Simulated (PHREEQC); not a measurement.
H2SO4 is added in steps, without added water, to 1 kg of water holding 0.21 mol NH4HF2, 0.05 mol H2SiF6, 0.0033 mol H3AsO4 and 0.00011 mol HCl, at 25 °C. Oxygen is held at 0.21 atm. No CO2 enters from the air. No solid was allowed to form.

Base run: PHREEQC, ion-association model, wateq4f.dat. Each further column changes one thing. The table gives pH.

| H2SO4 added (mol) | base | temperature from 25 to 85 °C | diluted 5-fold with water | solids may form |
|---|---|---|---|---|
| 0 | 2.65 | 2.86 | 2.72 | 2.65 |
| 0.00105 | 2.64 | 2.84 | 2.67 | 2.64 |
| 0.0021 | 2.63 | 2.83 | 2.62 | 2.63 |
| 0.00315 | 2.62 | 2.81 | 2.58 | 2.62 |
| 0.0042 | 2.61 | 2.80 | 2.53 | 2.61 |
| 0.00525 | 2.59 | 2.79 | 2.48 | 2.59 |
| 0.0063 | 2.58 | 2.77 | 2.43 | 2.58 |
| 0.0077 | 2.57 | 2.75 | 2.36 | 2.57 |
| 0.00875 | 2.55 | 2.74 | 2.31 | 2.55 |
| 0.0098 | 2.54 | 2.73 | 2.26 | 2.54 |
| 0.01085 | 2.53 | 2.71 | 2.21 | 2.53 |
| 0.0119 | 2.52 | 2.70 | 2.16 | 2.52 |
| 0.01295 | 2.50 | 2.68 | 2.12 | 2.50 |
| 0.014 | 2.49 | 2.67 | 2.08 | 2.49 |

wateq4f.dat counts part of the HF as a dimer, H2F2, which phreeqc.dat doesn't know; its constant is uncertain. SiF6-2 is the database's only silicon fluoride. At this temperature some constants are extrapolated from 25 °C, and those without enthalpy data are left unchanged. Solids allowed in the column 'solids may form': SiO2(a).
